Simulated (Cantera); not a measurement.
Cantera with NASA thermochemical tables; ideal gases at 1 bar, condensed phases pure. Values are per mole of reaction as written; species without (g) are pure solids or liquids, kept so even where they would boil at 1 bar.

Between 1948 and 2948 K, where is each reaction favourable under standard conditions?
- 2 CS2(g) + Ni3S2 ⇌ 3 NiS2 + 2 C


- 2 CS2(g) + Ni3S2 ⇌ 3 NiS2 + 2 C: ΔG° is 302 kJ at 1948 K and 599 kJ at 2948 K; it stays positive (K < 1). ΔH° is -275 kJ and ΔS° -296 J/K at 2948 K.
